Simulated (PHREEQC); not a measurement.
Part of a PHREEQC output (ion-association model, phreeqc.dat) (species under 1e-09 mol/kgw left out):

```
Initial solution 1.

-----------------------------Solution composition------------------------------

	Elements           Molality       Moles

	F                 9.600e-03   9.600e-03
	Na                8.200e-03   8.200e-03
	S(6)              2.000e-03   2.000e-03
	Si                2.900e-07   2.900e-07

----------------------------Description of solution----------------------------

                                       pH  =   3.169      Charge balance
                                       pe  =   4.000
    Specific Conductance (µS/cm,  25°C)  = 1134
                        Density (g/cm³)  =   0.99754
                               Volume (L)  =   1.00304
                        Activity of water  =   1.000
                 Ionic strength (mol/kgw)  =   1.074e-02
                       Mass of water (kg)  =   1.000e+00
                 Total alkalinity (eq/kg)  =  -5.400e-03
                       Temperature (°C)  =  25.00
                  Electrical balance (eq)  =  -1.077e-18
 Percent error, 100*(Cat-|An|)/(Cat+|An|)  =  -0.00
                               Iterations  =  20
                                  Total H  = 1.110178e+02
                                  Total O  = 5.551422e+01

----------------------------Distribution of species----------------------------

                                               Log       Log       Log    mole V
   Species          Molality    Activity  Molality  Activity     Gamma  cm³/mol

   H+              7.435e-04   6.774e-04    -3.129    -3.169    -0.040      0.00
   H2O             5.551e+01   9.997e-01     1.744    -0.000     0.000     18.07
F             9.600e-03
   F-              4.929e-03   4.422e-03    -2.307    -2.354    -0.047     -1.25
   HF              4.481e-03   4.492e-03    -2.349    -2.348     0.001     12.50
   HF2-            8.477e-05   7.621e-05    -4.072    -4.118    -0.046     22.13
   NaF             1.858e-05   1.863e-05    -4.731    -4.730     0.001      7.26
   SiF6-2          2.899e-07   1.913e-07    -6.538    -6.718    -0.181     42.84
Na            8.200e-03
   Na+             8.132e-03   7.322e-03    -2.090    -2.135    -0.046     -1.37
   NaSO4-          4.987e-05   4.500e-05    -4.302    -4.347    -0.045     14.36
   NaF             1.858e-05   1.863e-05    -4.731    -4.730     0.001      7.26
S(6)          2.000e-03
   SO4-2           1.860e-03   1.226e-03    -2.730    -2.911    -0.181     14.78
   HSO4-           8.982e-05   8.075e-05    -4.047    -4.093    -0.046     40.34
   NaSO4-          4.987e-05   4.500e-05    -4.302    -4.347    -0.045     14.36
Si            2.900e-07
   SiF6-2          2.899e-07   1.913e-07    -6.538    -6.718    -0.181     42.84

------------------------------Saturation indices-------------------------------

  Phase               SI** log IAP   log K(298 K,   1 atm)

  Chalcedony       -6.54    -10.10   -3.55  SiO2
  H2(g)           -14.39    -17.49   -3.10  H2
  H2O(g)           -1.50     -0.00    1.50  H2O
  O2(g)           -54.51    -57.40   -2.89  O2
  Quartz           -6.12    -10.10   -3.98  SiO2
  SiO2(a)          -7.38    -10.10   -2.71  SiO2

**For a gas, SI = log10(fugacity). Fugacity = pressure * phi / 1 atm.
  For ideal gases, phi = 1.
```

What share of the S does its main species hold, and what mean charge does dissolved S carry?

SO4-2 holds 93 % of the S; over all its species the charge per S is -1.93.

This is a speciation only: nothing precipitates in the calculation. SiF6-2 is the database's only silicon fluoride. Rows of some solids may be left out of the saturation table. The pe isn't typed and stays at its default of 4, so the indices of metals, sulfur and redox gases mean little.
